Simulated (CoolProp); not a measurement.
The fluid at 350.26 K and 0.0689 MPa flows at 0.17 m/s in a round tube of 20 mm bore and 1.5 µm roughness, fully developed (64/Re and Nu = 3.66 if laminar; Colebrook and Gnielinski if turbulent). The same conditions are run with several fluids, on thermodynamics alone (safety and materials aside).

The numbers come from the reference Helmholtz-energy equation of state of each fluid (methanol: de Reuck 1993; R22: Kamei 1995; sulfur hexafluoride: Guder 2009; ammonia: Gao 2020; CHF3 (R23): Penoncello 2003) in CoolProp.

```tsv
fluid	Reynolds number	Darcy friction factor	pressure drop (Pa/m)	heat-transfer coefficient (W/(m² K))	mass flow (kg/h)
methanol	233	?	0.154	?	0.149
R22	432	?	0.220	2.76	0.396
sulfur hexafluoride	673	?	?	3.09	0.667
ammonia	114	0.561	0.164	5.58	0.0778
CHF3 (R23)	326	0.196	0.236	2.99	0.319
```

Task: Some entries are withheld; supply them.

Result: 
- methanol, Darcy friction factor: 0.275
- methanol, heat-transfer coefficient (W/(m² K)): 3.68
- R22, Darcy friction factor: 0.148
- sulfur hexafluoride, Darcy friction factor: 0.0952
- sulfur hexafluoride, pressure drop (Pa/m): 0.239

Transport values come from each fluid's own correlations; those of R22 are estimates that may be off by 10 % or more.
